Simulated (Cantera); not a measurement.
Standard-state values (1 bar) from the NASA 1993 polynomials, evaluated with Cantera. Values are per mole of reaction as written; species without (g) are pure solids or liquids, kept so even where they would boil at 1 bar.

Between 300 and 1775 K, where is each reaction favourable under standard conditions?
- 2 Ca + H2O2(g) ⇌ 2 H(g) + 2 CaO


- 2 Ca + H2O2(g) ⇌ 2 H(g) + 2 CaO: ΔG° is -694 kJ at 300 K and -708 kJ at 1775 K; it stays negative (K > 1). ΔH° is -689 kJ and ΔS° 11 J/K at 1775 K.
